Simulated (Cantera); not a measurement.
Feed: 1 mol C2H2, 0.86 mol O2, 8.2 mol N2, equilibrated at 10.0 mbar.

These are equilibrium values from Cantera (NASA tables, ideal gas, pure condensed phases), not measurements of a reactor. Candidate condensed phases: C, C6H6, C7H8, C8H18, H2O; 136 gas species. Equilibrium is a limit: real reactors are often held back by kinetics, nucleation or transport.

x: gas mole fraction; n: condensed amount in mol.

```json
[
 {"T (K)": "1723", "x N2": "0.750", "x CO": "0.157", "x H2": "0.0907", "x H": "0.000549", "x HCN": "0.00108", "x HNC": "3.43e-5", "n C(graphite)": "0.268"},
 {"T (K)": "1798", "x N2": "0.750", "x CO": "0.157", "x H2": "0.0902", "x H": "0.00106", "x HCN": "0.00158", "x HNC": "5.97e-5", "n C(graphite)": "0.262"},
 {"T (K)": "1873", "x N2": "0.749", "x CO": "0.157", "x H2": "0.0893", "x H": "0.00193", "x HCN": "0.00224", "x HNC": "9.93e-5", "n C(graphite)": "0.254"},
 {"T (K)": "1948", "x N2": "0.748", "x CO": "0.157", "x H2": "0.0881", "x H": "…", "x HCN": "…", "x HNC": "…", "n C(graphite)": "0.244"},
 {"T (K)": "2023", "x N2": "0.747", "x CO": "0.157", "x H2": "0.0863", "x H": "0.00558", "x HCN": "0.00409", "x HNC": "0.000242", "n C(graphite)": "0.231"},
 {"T (K)": "2098", "x N2": "0.745", "x CO": "0.157", "x H2": "0.0838", "x H": "0.00891", "x HCN": "0.00532", "x HNC": "0.000358", "n C(graphite)": "0.215"},
 {"T (K)": "2173", "x N2": "0.742", "x CO": "0.156", "x H2": "0.0803", "x H": "0.0137", "x HCN": "0.00673", "x HNC": "0.000511", "n C(graphite)": "0.196"},
 {"T (K)": "2248", "x N2": "0.739", "x CO": "0.156", "x H2": "0.0758", "x H": "…", "x HCN": "…", "x HNC": "…", "n C(graphite)": "…"},
 {"T (K)": "2323", "x N2": "0.734", "x CO": "0.155", "x H2": "0.0700", "x H": "0.0288", "x HCN": "0.00997", "x HNC": "0.000937", "n C(graphite)": "0.149"},
 {"T (K)": "2398", "x N2": "0.729", "x CO": "0.154", "x H2": "0.0631", "x H": "0.0396", "x HCN": "0.0116", "x HNC": "0.00121", "n C(graphite)": "0.122"},
 {"T (K)": "2473", "x N2": "0.723", "x CO": "0.153", "x H2": "0.0551", "x H": "0.0523", "x HCN": "0.0132", "x HNC": "0.00150", "n C(graphite)": "0.0921"}
]
```

Task: What belongs in the gaps?

Result: 
- 1948, x H: 0.00335
- 1948, x HCN: 0.00307
- 1948, x HNC: 0.000158
- 2248, x H: 0.0202
- 2248, x HCN: 0.00830
- 2248, x HNC: 0.000704
- 2248, n C(graphite): 0.174
